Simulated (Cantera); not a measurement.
Cantera with NASA thermochemical tables; ideal gases at 1 bar, condensed phases pure. Values are per mole of reaction as written; species without (g) are pure solids or liquids, kept so even where they would boil at 1 bar.

FeCl₃ = Fe + 3 Cl(g)

```tsv
T (K)	ΔH° (kJ)	ΔS° (J/K)	ΔG° (kJ)	log10 K	condensed phases
573	___	___	___	___	FeCl₃(s), Fe(α)
723	___	___	___	___	FeCl₃(l), Fe(α)
873	___	___	___	___	FeCl₃(l), Fe(α)
1023	704.0	280.7	416.9	-21.29	FeCl₃(l), Fe(α)
```

Fill in the missing entries.


- 573, ΔH° (kJ): 759.1
- 573, ΔS° (J/K): 371.4
- 573, ΔG° (kJ): 546.3
- 573, log10 K: -49.80
- 723, ΔH° (kJ): 711.2
- 723, ΔS° (J/K): 289.2
- 723, ΔG° (kJ): 502.1
- 723, log10 K: -36.28
- 873, ΔH° (kJ): 706.8
- 873, ΔS° (J/K): 283.7
- 873, ΔG° (kJ): 459.2
- 873, log10 K: -27.47
